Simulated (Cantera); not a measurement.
**CH3SiH3 + CH4 + H2 (silicon carbide growth)**

Feed: 1 mol CH3SiH3, 0.044 mol CH4, a varied amount of H2, equilibrated at 150 Pa.

Equilibrium computed with Cantera from the NASA thermochemical tables; the gas is ideal and each condensed phase is pure. Candidate condensed phases: C, C6H6, C7H8, C8H18, Si, SiC; 87 gas species. The feed counts by its element totals alone. Equilibrium is a limit: real reactors are often held back by kinetics, nucleation or transport.

Stable condensed phases:

```
T in K \ n(H2) in mol
           60   88  130  190  280  420  620  910 1300 2000
   2523     A    A    A    A    A    A    A    A    A    A
   2448     A    A    A    A    A    A    A    A    A    A
   2373     B    A    A    A    A    A    A    A    A    A
   2298     B    B    A    A    A    A    A    A    A    A
   2223     B    B    B    A    A    A    A    A    A    A
   2148     B    B    B    B    A    A    A    A    A    A
   2073     C    C    C    B    B    A    A    A    A    A
   1998     C    C    C    C    C    C    B    A    A    A
   1923     C    C    D    D    D    D    D    D    D    A
   1848     C    C    D    D    D    D    D    D    D    D
   1773     C    C    C    D    D    D    D    D    D    D
   1698     C    C    C    C    C    D    D    D    D    D
   1623     C    C    C    C    C    C    D    D    D    D
   1548     C    C    C    C    C    C    C    C    D    D
```

A: gas only; B: C; C: C + SiC; D: SiC.
